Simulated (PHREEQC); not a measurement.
Consider water at 25 °C with 0.0028 mol TMAH, 0.0013 mol NaAlO2 and 0.0005 mol Na2CO3 per kg of water. Closed to the air; pH follows from the charge balance.

All values are PHREEQC results (ion-association model, phreeqc.dat), not measurements.

Problem. Give the saturation index SI = log(IAP/K) of Al(OH)3(a) (Al(OH)3), Gibbsite (Al(OH)3), before anything precipitates. Which could form?

Solution. Al(OH)3(a) -2.47; Gibbsite +0.22. Supersaturated: Gibbsite. (pH 11.41.)

(CH3)4N+ isn't in the database: it is added as a free cation with an ion size of 4 Å.

A positive SI says that a solid can form, not how fast.
